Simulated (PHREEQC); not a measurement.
0.21 mol of Pyrite (FeS2) reacts with 1 kg of water at 25 °C by the database's rate law, with log area -0.5 (m² per mol), exponents 0.67, 0.5 (O2) and -0.11 (H+). Oxygen alone is held at its pressure in air (log pO2 = -0.68). CO2 from the air is kept out. Solids allowed: Fe(OH)3(a). Others were left out.

Computed with PHREEQC (ion-association model, phreeqc.dat).

Task: Predict pH, dissolved Fe (mol/kgw), dissolved S (mol/kgw), Fe(OH)3(a) (mol) at time (s) = 300, 7540, 47500, 189000.

Result: 
| time (s) | pH | dissolved Fe (mol/kgw) | dissolved S (mol/kgw) | Fe(OH)3(a) (mol) |
|---|---|---|---|---|
| 300 | 6.91 | 1.21e-8 | 2.41e-8 | 0 |
| 7540 | 6.04 | 1.73e-7 | 5.26e-7 | 8.97e-8 |
| 47500 | 5.32 | 8.33e-7 | 2.82e-6 | 5.75e-7 |
| 189000 | 4.78 | 2.92e-6 | 9.83e-6 | 1.99e-6 |

Complexes and solids missing from the database can't appear.
